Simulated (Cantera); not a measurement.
## Equilibrium for silicon etching in halogen gases: Si + HBr + N2

Charge: 1 mol Si, 4.9 mol HBr, 1.6 mol N2, held at 0.133 bar.

Equilibrium computed with Cantera from the NASA thermochemical tables; the gas is ideal and each condensed phase is pure. Candidate condensed phases: Br2, Si, Si3N4; 28 gas species. N2 is the only nitrogen source here; it is nearly inert below about 1500 K, so the nitride shown seldom forms there in practice. The tables' values for SiBr3, SiBr are old estimates; treat these amounts as uncertain. Rates play no part.

```
T (K)  log p HBr  log p N2  log p H2  log p SiBr2  log p SiBr4  log p SiBr3  log p Br  n Si3N4(s)
-----  ---------  --------  --------  -----------  -----------  -----------  --------  ----------
1225       -1.15     -1.53     -1.66        -4.20        -1.96        -3.97     -4.27       0.175
1275       -1.15     -1.53     -1.66        -3.75        -1.97        -3.69     -4.02       0.175
1325       -1.15     -1.53     -1.66        -3.34        -1.98        -3.45     -3.78       0.172
1375       -1.15     -1.53     -1.66        -2.96        -2.01        -3.22     -3.56       0.167
1425       -1.16     -1.53     -1.66        -2.63        -2.05        -3.04     -3.37       0.155
1475       -1.18     -1.52     -1.66        -2.33        -2.13        -2.89     -3.19       0.133
1525       -1.20     -1.51     -1.65        -2.09        -2.25        -2.79     -3.04      0.0988
1575       -1.23     -1.49     -1.63        -1.90        -2.44        -2.75     -2.91      0.0509
1625       -1.28     -1.48     -1.61        -1.77        -2.69        -2.78     -2.81           0
```
log p: log10 of the partial pressure in bar; n: condensed amount in mol.

From 1225 K to 1575 K the condensed part is Si3N4(s). At 1625 K nothing is condensed. The main Si-bearing gas is SiBr4 at 1225 K and SiBr2 at 1625 K. The share of Si in condensed phases is highest at 1225 K (52.6 %) and lowest at 1625 K (0.0 %).
